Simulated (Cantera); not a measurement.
Input: 1 mol CHF3, 0.1 mol H2, equilibrated at 352 °C and 19.0 Pa.

These are equilibrium values from Cantera (NASA tables, ideal gas, pure condensed phases), not measurements of a reactor. Candidate condensed phases: C, C6H6, C7H8, C8H18; 95 gas species. Condensed phases not in the tables: fluorocarbon polymer. Gases not in the tables: C2F6 and larger saturated fluorocarbons. The numbers say what is thermodynamically allowed, not how fast it happens.

Base state: HF 0.727, CF4 0.273 (mole fractions); condensed: C(graphite).

Question: What changes in the equilibrium state with this change: temperature from 352 °C to 3202 °C?

Answer: 
```tsv
species	before	after
F	<1e-9	0.575
H	<1e-9	0.227
C	<1e-9	0.186
HF	0.727	0.00613
CF4	0.273	<1e-9
C2	<1e-9	0.00283
CF	<1e-9	0.00218
C3	<1e-9	0.000359
C(graphite), mol	0.550	0
```

Question: What changes in the equilibrium state with this change: temperature from 352 °C to 2125 °C?

Answer: 
| species | before | after |
|---|---|---|
| F | <1e-9 | 0.566 |
| HF | 0.727 | 0.403 |
| CF2 | <1e-9 | 0.0146 |
| CF4 | 0.273 | 1.37e-6 |
| CF | <1e-9 | 0.0133 |
| H | <1e-9 | 0.00147 |
| C3 | <1e-9 | 0.000499 |
| C | <1e-9 | 0.000203 |
| C2 | <1e-9 | 4.51e-5 |
| C(graphite), mol | 0.550 | 0.912 |
